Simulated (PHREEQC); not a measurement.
PHREEQC input (ion-association model, phreeqc.dat):

```
SOLUTION 1
  temp 25
  units mol/kgw
  pH 7 charge
  F 0.001
  B 0.0004
  Cl 0.019
END
```

Output:

```
Initial solution 1.

-----------------------------Solution composition------------------------------

	Elements           Molality       Moles

	B                 4.000e-04   4.000e-04
	Cl                1.900e-02   1.900e-02
	F                 1.000e-03   1.000e-03

----------------------------Description of solution----------------------------

                                       pH  =   1.770      Charge balance
                                       pe  =   4.000
    Specific Conductance (µS/cm,  25°C)  = 7386
                        Density (g/cm³)  =   0.99741
                               Volume (L)  =   1.00334
                        Activity of water  =   0.999
                 Ionic strength (mol/kgw)  =   1.904e-02
                       Mass of water (kg)  =   1.000e+00
                 Total alkalinity (eq/kg)  =  -2.000e-02
                       Temperature (°C)  =  25.00
                  Electrical balance (eq)  =  -4.821e-14
 Percent error, 100*(Cat-|An|)/(Cat+|An|)  =  -0.00
                               Iterations  =   9
                                  Total H  = 1.110336e+02
                                  Total O  = 5.550741e+01

----------------------------Distribution of species----------------------------

                                               Log       Log       Log    mole V
   Species          Molality    Activity  Molality  Activity     Gamma  cm³/mol

   H+              1.904e-02   1.697e-02    -1.720    -1.770    -0.050      0.00
   OH-             6.854e-13   5.959e-13   -12.164   -12.225    -0.061     -3.99
   H2O             5.551e+01   9.993e-01     1.744    -0.000     0.000     18.07
B             4.000e-04
   H3BO3           3.983e-04   4.001e-04    -3.400    -3.398     0.002     39.23
   BF4-            8.489e-07   7.412e-07    -6.071    -6.130    -0.059     (0)
   BF2(OH)2-       4.677e-07   4.083e-07    -6.330    -6.389    -0.059     (0)
   BF3OH-          3.269e-07   2.854e-07    -6.486    -6.545    -0.059     (0)
   BF(OH)3-        6.847e-09   5.978e-09    -8.165    -8.223    -0.059     (0)
   H2BO3-          1.554e-11   1.356e-11   -10.809   -10.868    -0.059     (0)
Cl            1.900e-02
   Cl-             1.900e-02   1.654e-02    -1.721    -1.781    -0.060     18.17
F             1.000e-03
   HF              9.512e-04   9.554e-04    -3.022    -3.020     0.002     12.50
   F-              4.316e-05   3.753e-05    -4.365    -4.426    -0.061     -1.22
   BF4-            8.489e-07   7.412e-07    -6.071    -6.130    -0.059     (0)
   BF2(OH)2-       4.677e-07   4.083e-07    -6.330    -6.389    -0.059     (0)
   BF3OH-          3.269e-07   2.854e-07    -6.486    -6.545    -0.059     (0)
   HF2-            1.576e-07   1.376e-07    -6.803    -6.861    -0.059     22.16
   BF(OH)3-        6.847e-09   5.978e-09    -8.165    -8.223    -0.059     (0)
H(0)          4.062e-15
   H2              2.031e-15   2.040e-15   -14.692   -14.690     0.002     28.61
O(0)          0.000e+00
   O2              0.000e+00   0.000e+00   -63.002   -63.000     0.002     30.40

------------------------------Saturation indices-------------------------------

  Phase               SI** log IAP   log K(298 K,   1 atm)

  H2(g)           -11.59    -14.69   -3.10  H2
  H2O(g)           -1.50     -0.00    1.50  H2O
  O2(g)           -60.11    -63.00   -2.89  O2

**For a gas, SI = log10(fugacity). Fugacity = pressure * phi / 1 atm.
  For ideal gases, phi = 1.
```

No solid was allowed to form. Complexes and solids missing from the database can't appear. Real BF4- forms and hydrolyses slowly; the run takes it at equilibrium. Rows of some solids may be left out of the saturation table. The pe isn't typed and stays at its default of 4, so the indices of metals, sulfur and redox gases mean little.
